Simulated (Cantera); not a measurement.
Source: NASA polynomial tables (part measured, part estimated), evaluated in Cantera. Values are per mole of reaction as written; species without (g) are pure solids or liquids, kept so even where they would boil at 1 bar.

2 NO2(g) + 7 H2O(g) + Cr2O3 ⇌ 7 H2O2(g) + 2 CrN, with ΔH° = 1570.7 kJ and ΔS° = -166.0 J/K at 300 K.

Q: How far is the shortcut ΔG° ≈ ΔH°(300 K) − T·ΔS°(300 K) from the full temperature-dependent value at 825, 925, 1025, 1125, 1225, 1325, 1425 K?

A: 
```json
[
 {"T (K)": "825", "shortcut (kJ)": "1707.6", "full (kJ)": "1710.5", "difference (kJ)": "-2.9", "difference in log10 K": "0.18"},
 {"T (K)": "925", "shortcut (kJ)": "1724.2", "full (kJ)": "1727.3", "difference (kJ)": "-3.0", "difference in log10 K": "0.17"},
 {"T (K)": "1025", "shortcut (kJ)": "1740.9", "full (kJ)": "1743.8", "difference (kJ)": "-3.0", "difference in log10 K": "0.15"},
 {"T (K)": "1125", "shortcut (kJ)": "1757.5", "full (kJ)": "1760.2", "difference (kJ)": "-2.7", "difference in log10 K": "0.13"},
 {"T (K)": "1225", "shortcut (kJ)": "1774.1", "full (kJ)": "1776.3", "difference (kJ)": "-2.2", "difference in log10 K": "0.10"},
 {"T (K)": "1325", "shortcut (kJ)": "1790.7", "full (kJ)": "1792.3", "difference (kJ)": "-1.6", "difference in log10 K": "0.06"},
 {"T (K)": "1425", "shortcut (kJ)": "1807.3", "full (kJ)": "1808.1", "difference (kJ)": "-0.8", "difference in log10 K": "0.03"}
]
```
The shortcut ignores the heat-capacity change of the reaction.
